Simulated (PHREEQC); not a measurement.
Part of a PHREEQC output (ion-association model, phreeqc.dat) (species under 1e-09 mol/kgw left out):

```
Initial solution 1.

-----------------------------Solution composition------------------------------

	Elements           Molality       Moles

	B                 1.400e-02   1.400e-02
	F                 6.300e-01   6.300e-01
	N(-3)             1.960e-01   1.960e-01
	Na                1.400e-02   1.400e-02
	S(6)              4.600e-04   4.600e-04
	Si                9.100e-02   9.100e-02

----------------------------Description of solution----------------------------

                                       pH  =   2.985      Charge balance
                                       pe  =   4.000
    Specific Conductance (µS/cm,  25°C)  = 12486
                        Density (g/cm³)  =   1.00774
                               Volume (L)  =   1.01077
                        Activity of water  =   0.994
                 Ionic strength (mol/kgw)  =   3.024e-01
                       Mass of water (kg)  =   1.000e+00
                 Total alkalinity (eq/kg)  =  -4.209e-01
                       Temperature (°C)  =  25.00
                  Electrical balance (eq)  =   2.597e-13
 Percent error, 100*(Cat-|An|)/(Cat+|An|)  =   0.00
                               Iterations  =  13
                                  Total H  = 1.118122e+02
                                  Total O  = 5.550849e+01

----------------------------Distribution of species----------------------------

                                               Log       Log       Log    mole V
   Species          Molality    Activity  Molality  Activity     Gamma  cm³/mol

   H+              1.323e-03   1.035e-03    -2.878    -2.985    -0.107      0.00
   H2O             5.551e+01   9.941e-01     1.744    -0.003     0.000     18.07
B             1.400e-02
   BF4-            1.361e-02   9.983e-03    -1.866    -2.001    -0.135     (0)
   BF3OH-          3.486e-04   2.556e-04    -3.458    -3.592    -0.135     (0)
   BF2(OH)2-       3.316e-05   2.432e-05    -4.479    -4.614    -0.135     (0)
   H3BO3           6.023e-06   6.457e-06    -5.220    -5.190     0.030     39.23
   BF(OH)3-        3.228e-08   2.368e-08    -7.491    -7.626    -0.135     (0)
F             6.300e-01
   SiF6-2          9.100e-02   2.342e-02    -1.041    -1.630    -0.589     44.53
   F-              1.368e-02   9.210e-03    -1.864    -2.036    -0.172     -0.83
   BF4-            1.361e-02   9.983e-03    -1.866    -2.001    -0.135     (0)
   HF              1.333e-02   1.429e-02    -1.875    -1.845     0.030     12.50
   HF2-            6.887e-04   5.051e-04    -3.162    -3.297    -0.135     22.55
   BF3OH-          3.486e-04   2.556e-04    -3.458    -3.592    -0.135     (0)
   NaF             5.032e-05   5.395e-05    -4.298    -4.268     0.030      7.26
   BF2(OH)2-       3.316e-05   2.432e-05    -4.479    -4.614    -0.135     (0)
   BF(OH)3-        3.228e-08   2.368e-08    -7.491    -7.626    -0.135     (0)
N(-3)         1.960e-01
   NH4+            1.958e-01   1.255e-01    -0.708    -0.901    -0.193     18.31
   NH4SO4-         1.583e-04   1.161e-04    -3.801    -3.935    -0.135     38.83
   NH3             6.448e-08   6.912e-08    -7.191    -7.160     0.030     24.42
Na            1.400e-02
   Na+             1.394e-02   1.018e-02    -1.856    -1.992    -0.137     -0.81
   NaF             5.032e-05   5.395e-05    -4.298    -4.268     0.030      7.26
   NaSO4-          5.079e-06   3.662e-06    -5.294    -5.436    -0.142     18.55
S(6)          4.600e-04
   SO4-2           2.868e-04   7.178e-05    -3.542    -4.144    -0.602     16.47
   NH4SO4-         1.583e-04   1.161e-04    -3.801    -3.935    -0.135     38.83
   HSO4-           9.848e-06   7.222e-06    -5.007    -5.141    -0.135     40.74
   NaSO4-          5.079e-06   3.662e-06    -5.294    -5.436    -0.142     18.55
Si            9.100e-02
   SiF6-2          9.100e-02   2.342e-02    -1.041    -1.630    -0.589     44.53
   H4SiO4          2.015e-08   2.160e-08    -7.696    -7.666     0.030     52.08

------------------------------Saturation indices-------------------------------

  Phase               SI** log IAP   log K(298 K,   1 atm)

  Chalcedony       -4.11     -7.66   -3.55  SiO2
  H2(g)           -14.02    -17.12   -3.10  H2
  H2O(g)           -1.51     -0.00    1.50  H2O
  NH3(g)           -8.96     -7.16    1.80  NH3
  O2(g)           -55.25    -58.14   -2.89  O2
  Quartz           -3.68     -7.66   -3.98  SiO2
  SiO2(a)          -4.95     -7.66   -2.71  SiO2

**For a gas, SI = log10(fugacity). Fugacity = pressure * phi / 1 atm.
  For ideal gases, phi = 1.
```

What share of the F does its main species hold, and what mean charge does dissolved F carry?

SiF6-2 holds 87 % of the F; over all its species the charge per F is -0.33.

No solid was allowed to form. SiF6-2 is the database's only silicon fluoride. Real BF4- forms and hydrolyses slowly; the run takes it at equilibrium. Rows of some solids may be left out of the saturation table. The pe isn't typed and stays at its default of 4, so the indices of metals, sulfur and redox gases mean little. The printed conductance leaves out ions that have no diffusion coefficient in the database.
